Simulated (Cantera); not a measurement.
## Thermodynamics of silicon oxide and oxynitride deposition, feed HMDSO + O₂ + H₂ + CO₂

Input: 1 mol HMDSO, 2.5 mol O₂, a varied amount of H₂, 0.28 mol CO₂, held at 52.0 Pa.

Method: chemical equilibrium by Gibbs-energy minimisation in Cantera with the NASA 1993 tables (ideal gas, pure condensed phases). Candidate condensed phases: C, C₆H₆, C₇H₈, C₈H₁₈, H₂O, Si, SiC, SiO₂; 123 gas species. The feed counts by its element totals alone. Mutual solubility and eutectic melting of coexisting phases are not modelled. The tables hold silica as quartz up to 1696 K and as liquid above; real silica turns to tridymite and cristobalite and melts near 1996 K. Rates play no part.

Stable condensed phases:

```
T in °C \ n(H₂) in mol
          8 12 17 25 37 53 78
    977   A  A  A  A  A  A  A
    952   B  A  A  A  A  A  A
    927   C  C  B  B  A  A  A
    902   C  C  C  C  B  B  A
    877   C  C  C  C  C  C  C
    852   C  C  C  C  C  C  C
    827   C  C  C  C  C  C  C
    802   C  C  C  C  C  C  C
    777   C  C  C  C  C  C  C
    752   C  C  C  C  C  C  C
    727   C  C  C  C  C  C  C
    702   C  C  C  C  C  C  C
```

A: SiC + SiO₂; B: C + SiC + SiO₂; C: C + SiO₂.
